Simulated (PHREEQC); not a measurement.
PHREEQC input (ion-association model, phreeqc.dat):

```
SOLUTION 1
  temp 60
  units mol/kgw
  pH 7 charge
  N(5) 0.07
  Cl 0.024
  Ca 0.012
  S(6) 0.047
  Mn(2) 0.047
END
```

Output (species under 1e-12 mol/kgw left out):

```
Initial solution 1.

-----------------------------Solution composition------------------------------

	Elements           Molality       Moles

	Ca                1.200e-02   1.200e-02
	Cl                2.400e-02   2.400e-02
	Mn(2)             4.700e-02   4.700e-02
	N(5)              7.000e-02   7.000e-02
	S(6)              4.700e-02   4.700e-02

----------------------------Description of solution----------------------------

                                       pH  =   1.474      Charge balance
                                       pe  =   4.000
    Specific Conductance (µS/cm,  60°C)  = 41620
                        Density (g/cm³)  =   0.99264
                               Volume (L)  =   1.02035
                        Activity of water  =   0.996
                 Ionic strength (mol/kgw)  =   1.932e-01
                       Mass of water (kg)  =   1.000e+00
                 Total alkalinity (eq/kg)  =  -7.000e-02
                       Temperature (°C)  =  60.00
                  Electrical balance (eq)  =   1.935e-13
 Percent error, 100*(Cat-|An|)/(Cat+|An|)  =   0.00
                               Iterations  =   9
                                  Total H  = 1.110824e+02
                                  Total O  = 5.590422e+01

----------------------------Distribution of species----------------------------

                                               Log       Log       Log    mole V
   Species          Molality    Activity  Molality  Activity     Gamma  cm³/mol

   H+              4.263e-02   3.360e-02    -1.370    -1.474    -0.103      0.00
   OH-             4.122e-12   2.862e-12   -11.385   -11.543    -0.158     -3.21
   H2O             5.551e+01   9.961e-01     1.744    -0.002     0.000     18.32
Ca            1.200e-02
   Ca+2            9.531e-03   2.870e-03    -2.021    -2.542    -0.521    -17.12
   CaSO4           1.556e-03   1.627e-03    -2.808    -2.789     0.019      8.37
   CaHSO4+         9.129e-04   6.689e-04    -3.040    -3.175    -0.135     (0)
Cl            2.400e-02
   Cl-             2.296e-02   1.613e-02    -1.639    -1.792    -0.153     18.57
   MnCl+           1.032e-03   7.509e-04    -2.986    -3.124    -0.138      1.35
   MnCl2           5.058e-06   5.288e-06    -5.296    -5.277     0.019     57.30
   MnCl3-          3.231e-08   2.350e-08    -7.491    -7.629    -0.138     42.78
Mn(2)         4.700e-02
   Mn+2            3.697e-02   1.142e-02    -1.432    -1.942    -0.510    -17.69
   MnSO4           8.901e-03   9.306e-03    -2.051    -2.031     0.019     12.23
   MnCl+           1.032e-03   7.509e-04    -2.986    -3.124    -0.138      1.35
   Mn(NO3)2        9.181e-05   9.599e-05    -4.037    -4.018     0.019     34.51
   MnCl2           5.058e-06   5.288e-06    -5.296    -5.277     0.019     57.30
   MnCl3-          3.231e-08   2.350e-08    -7.491    -7.629    -0.138     42.78
   MnOH+           1.538e-10   1.118e-10    -9.813    -9.951    -0.138     (0)
N(5)          7.000e-02
   NO3-            6.982e-02   4.758e-02    -1.156    -1.323    -0.167     32.04
   Mn(NO3)2        9.181e-05   9.599e-05    -4.037    -4.018     0.019     34.51
S(6)          4.700e-02
   HSO4-           2.646e-02   1.939e-02    -1.577    -1.712    -0.135     41.89
   SO4-2           9.170e-03   2.520e-03    -2.038    -2.599    -0.561     18.14
   MnSO4           8.901e-03   9.306e-03    -2.051    -2.031     0.019     12.23
   CaSO4           1.556e-03   1.627e-03    -2.808    -2.789     0.019      8.37
   CaHSO4+         9.129e-04   6.689e-04    -3.040    -3.175    -0.135     (0)

------------------------------Saturation indices-------------------------------

  Phase               SI** log IAP   log K(333 K,   1 atm)

  Gypsum           -0.49     -5.14   -4.65  CaSO4:2H2O
  H2(g)           -11.09    -14.23   -3.14  H2
  H2O(g)           -0.71     -0.00    0.71  H2O
  Hausmannite     -39.32     13.96   53.28  Mn3O4
  Manganite       -18.86      6.48   25.34  MnOOH
  O2(g)           -50.74    -53.81   -3.06  O2
  Pyrochroite     -14.20      1.00   15.20  Mn(OH)2
  Pyrolusite      -24.42     11.95   36.37  MnO2:H2O

**For a gas, SI = log10(fugacity). Fugacity = pressure * phi / 1 atm.
  For ideal gases, phi = 1.
```

No solid was allowed to form. Species that the database lacks are ignored. Away from 25 °C the constants follow the database's enthalpies or fits; those with neither stay at their 25 °C values. Rows of some solids may be left out of the saturation table. The pe isn't typed and stays at its default of 4, so the indices of metals, sulfur and redox gases mean little. Solids whose constants lack an enthalpy keep their 25 °C log K in the table.
